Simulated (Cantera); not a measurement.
**Stirred combustor or abatement burner**

A perfectly stirred reactor is fed with C2H4 : O2 : N2 = 1 : 2.31 : 8.68 (molar parts), at 1.20 bar; it is adiabatic with a 550 K inlet, and is followed from long to short residence time, starting on the burning branch (τ in s: 0.084, 0.042, 0.021, 0.011, 0.0053, 0.0026, 0.0013, 0.00066, 0.00033, 0.00017, 8.3e-05, 4.2e-05).

Cantera simulation using GRI-Mech 3.0 (53 species, 325 reactions); the numbers are that mechanism's predictions, not measurements. GRI-Mech 3.0 was tuned for natural gas; its chemistry of ethylene as a main component is partial and can be far from experiment.

```csv
τ (s),T (K),x C2H4,x O2,x CH2CO,x CH3,x O,x H,x OH
0.084,2456,7.41e-7,0.000711,1.54e-7,6.96e-7,0.000330,0.00357,0.00354
0.042,2449,1.38e-6,0.000853,2.83e-7,1.19e-6,0.000391,0.00392,0.00383
0.021,2439,2.50e-6,0.00109,5.05e-7,1.89e-6,0.000497,0.00448,0.00427
0.011,2424,4.23e-6,0.00144,8.49e-7,2.78e-6,0.000656,0.00524,0.00483
0.0053,2401,7.52e-6,0.00204,1.52e-6,4.14e-6,0.000930,0.00645,0.00562
0.0026,2371,1.31e-5,0.00285,2.73e-6,6.10e-6,0.00131,0.00799,0.00647
0.0013,2335,2.27e-5,0.00386,4.97e-6,9.17e-6,0.00180,0.00981,0.00730
0.00066,2297,3.98e-5,0.00507,9.18e-6,1.43e-5,0.00234,0.0117,0.00798
0.00033,2256,7.33e-5,0.00655,1.76e-5,2.41e-5,0.00288,0.0136,0.00847
0.00017,2217,0.000137,0.00840,3.40e-5,4.21e-5,0.00329,0.0151,0.00866
8.3e-5,2170,0.000290,0.0115,7.27e-5,8.27e-5,0.00351,0.0158,0.00848
4.2e-5,2105,0.000665,0.0173,0.000165,0.000172,0.00336,0.0151,0.00768
```
x: mole fraction; the columns are a selection and need not sum to one.
